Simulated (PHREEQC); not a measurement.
PHREEQC input (ion-association model, phreeqc.dat):

```
SOLUTION 1
  temp 20
  units mmol/kgw
  pH 7 charge
  Cl 28.8
  Fe(3) 1.6
  Zn 12
END
```

Output (species under 1e-12 mol/kgw left out):

```
Initial solution 1.

-----------------------------Solution composition------------------------------

	Elements           Molality       Moles

	Cl                2.880e-02   2.880e-02
	Fe(3)             1.600e-03   1.600e-03
	Zn                1.200e-02   1.200e-02

----------------------------Description of solution----------------------------

                                       pH  =   2.960      Charge balance
                                       pe  =   4.000
    Specific Conductance (µS/cm,  20°C)  = 2892
                        Density (g/cm³)  =   0.99990
                               Volume (L)  =   1.00202
                        Activity of water  =   0.999
                 Ionic strength (mol/kgw)  =   4.261e-02
                       Mass of water (kg)  =   1.000e+00
                 Total alkalinity (eq/kg)  =  -3.200e-03
                       Temperature (°C)  =  20.00
                  Electrical balance (eq)  =  -5.495e-12
 Percent error, 100*(Cat-|An|)/(Cat+|An|)  =  -0.00
                               Iterations  =   9
                                  Total H  = 1.110150e+02
                                  Total O  = 5.550749e+01

----------------------------Distribution of species----------------------------

                                               Log       Log       Log    mole V
   Species          Molality    Activity  Molality  Activity     Gamma  cm³/mol

   H+              1.274e-03   1.097e-03    -2.895    -2.960    -0.065      0.00
   OH-             7.574e-12   6.236e-12   -11.121   -11.205    -0.084     -4.13
   H2O             5.551e+01   9.993e-01     1.744    -0.000     0.000     18.05
Cl            2.880e-02
   Cl-             2.832e-02   2.338e-02    -1.548    -1.631    -0.083     18.06
   ZnCl+           3.451e-04   2.856e-04    -3.462    -3.544    -0.082    -19.21
   FeCl+2          1.092e-04   5.322e-05    -3.962    -4.274    -0.312     (0)
   FeCl2+          7.816e-06   6.531e-06    -5.107    -5.185    -0.078     (0)
   ZnCl2           6.785e-06   6.852e-06    -5.168    -5.164     0.004    112.53
   ZnCl3-          2.107e-07   1.744e-07    -6.676    -6.759    -0.082     16.29
   FeCl3           1.512e-08   1.527e-08    -7.820    -7.816     0.004     (0)
   ZnCl4-2         4.027e-09   1.963e-09    -8.395    -8.707    -0.312    145.19
   ZnOHCl          3.966e-09   4.005e-09    -8.402    -8.397     0.004     (0)
Fe(3)         1.600e-03
   FeOH+2          7.919e-04   3.860e-04    -3.101    -3.413    -0.312     (0)
   Fe+3            3.397e-04   8.853e-05    -3.469    -4.053    -0.584     (0)
   Fe(OH)2+        1.145e-04   9.601e-05    -3.941    -4.018    -0.076     (0)
   FeCl+2          1.092e-04   5.322e-05    -3.962    -4.274    -0.312     (0)
   Fe2(OH)2+4      9.454e-05   4.948e-06    -4.024    -5.306    -1.281     (0)
   Fe3(OH)4+5      1.594e-05   1.587e-07    -4.798    -6.799    -2.002     (0)
   FeCl2+          7.816e-06   6.531e-06    -5.107    -5.185    -0.078     (0)
   FeCl3           1.512e-08   1.527e-08    -7.820    -7.816     0.004     (0)
   Fe(OH)3         8.939e-09   9.028e-09    -8.049    -8.044     0.004     (0)
Zn            1.200e-02
   Zn+2            1.165e-02   5.678e-03    -1.934    -2.246    -0.312    -24.56
   ZnCl+           3.451e-04   2.856e-04    -3.462    -3.544    -0.082    -19.21
   ZnCl2           6.785e-06   6.852e-06    -5.168    -5.164     0.004    112.53
   ZnCl3-          2.107e-07   1.744e-07    -6.676    -6.759    -0.082     16.29
   ZnOH+           4.637e-09   3.856e-09    -8.334    -8.414    -0.080     (0)
   ZnCl4-2         4.027e-09   1.963e-09    -8.395    -8.707    -0.312    145.19
   ZnOHCl          3.966e-09   4.005e-09    -8.402    -8.397     0.004     (0)

------------------------------Saturation indices-------------------------------

  Phase               SI** log IAP   log K(293 K,   1 atm)

  Fe(OH)3(a)       -0.07      4.83    4.89  Fe(OH)3
  Goethite          5.64      4.83   -0.82  FeOOH
  H2(g)           -13.96    -17.05   -3.09  H2
  H2O(g)           -1.63     -0.00    1.63  H2O
  Hematite         13.27      9.65   -3.62  Fe2O3
  O2(g)           -57.07    -59.93   -2.85  O2
  Zn(OH)2(e)       -7.83      3.67   11.50  Zn(OH)2

**For a gas, SI = log10(fugacity). Fugacity = pressure * phi / 1 atm.
  For ideal gases, phi = 1.
```

Precipitation was switched off in this run. The solution is supersaturated, for example in Hematite (slow to form), Goethite (slow to form), so a real one may precipitate; this is no full list. Rows of some solids may be left out of the saturation table. The pe isn't typed and stays at its default of 4, so the indices of metals, sulfur and redox gases mean little. The printed conductance leaves out ions that have no diffusion coefficient in the database.
